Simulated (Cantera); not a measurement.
An adiabatic, constant-volume homogeneous reactor starts with C2H4 : O2 : N2 = 1 : 3.75 : 14.1 (molar parts), at 973 K and 398 Torr. Integrator tolerance rtol = 1e-08.

Cantera simulation using GRI-Mech 3.0 (53 species, 325 reactions); the numbers are that mechanism's predictions, not measurements. GRI-Mech 3.0 was tuned for natural gas; its chemistry of ethylene as a main component is partial and can be far from experiment. Below about 1000 K GRI-Mech 3.0 lacks low-temperature oxidation paths.

```json
[
 {"quantity": "time of steepest temperature rise", "before": "0.502 s", "after": "0.386 s"},
 {"quantity": "temperature at 6.00 s", "before": "2711 K", "after": "2559 K"},
 {"quantity": "equilibrium temperature", "before": "2711 K", "after": "2559 K"},
 {"quantity": "x(C2H4) at 6.00 s", "before": "<1e-12 (gas-phase equilibrium <1e-12)", "after": "<1e-12 (gas-phase equilibrium <1e-12)"},
 {"quantity": "x(O2) at 6.00 s", "before": "0.0431 (gas-phase equilibrium 0.0431)", "after": "0.0684 (gas-phase equilibrium 0.0684)"},
 {"quantity": "x(C2H) at 6.00 s", "before": "<1e-12 (gas-phase equilibrium <1e-12)", "after": "<1e-12 (gas-phase equilibrium <1e-12)"},
 {"quantity": "x(HCO) at 6.00 s", "before": "1.70e-8 (gas-phase equilibrium 1.70e-8)", "after": "2.60e-9 (gas-phase equilibrium 2.60e-9)"},
 {"quantity": "x(NO) at 6.00 s", "before": "0.0141 (gas-phase equilibrium 0.0141)", "after": "0.0141 (gas-phase equilibrium 0.0141)"}
]
```

### Question
What was changed between the two runs?
A) C2H4 1 to 0.41 parts
B) C2H4 1 to 0.79 parts
C) initial temperature 973 to 1625 K
D) pressure from 398 Torr to 3750 Torr

### Answer
B, C2H4 1 to 0.79 parts
